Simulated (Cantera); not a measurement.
Input: 1 mol CCl₄, 0.2 mol F₂, held at 0.130 bar.

Cantera equilibrium calculation (NASA polynomials, part measured and part estimated; ideal gas, pure solids and liquids). Candidate condensed phases: C; 39 gas species. Ions and electrons are included (thermal ionisation). The tables' values for CCl are old estimates; treat these amounts as uncertain. The numbers say what is thermodynamically allowed, not how fast it happens. All values below are at 3500 K.

Base state: Cl 0.839, F 0.0712, C₃ 0.0520, C 0.0140, CF 0.0122, C₂ 0.00949, C₅ 0.00131, C₄ 0.000371 (mole fractions); condensed: gas only.

**Question.** What changes in the equilibrium state with this change: F₂ from 0.2 to 1.6 mol?

**Answer.** 
```json
[
 {"species": "Cl", "before": "0.839", "after": "0.539"},
 {"species": "F", "before": "0.0712", "after": "0.373"},
 {"species": "CF", "before": "0.0122", "after": "0.0464"},
 {"species": "C₃", "before": "0.0520", "after": "0.0201"},
 {"species": "C", "before": "0.0140", "after": "0.0102"},
 {"species": "CF₂", "before": "0.000292", "after": "0.00585"},
 {"species": "C₅", "before": "0.00131", "after": "0.000269"},
 {"species": "C₂Cl₂", "before": "1.22e-5", "after": "2.68e-6"}
]
```
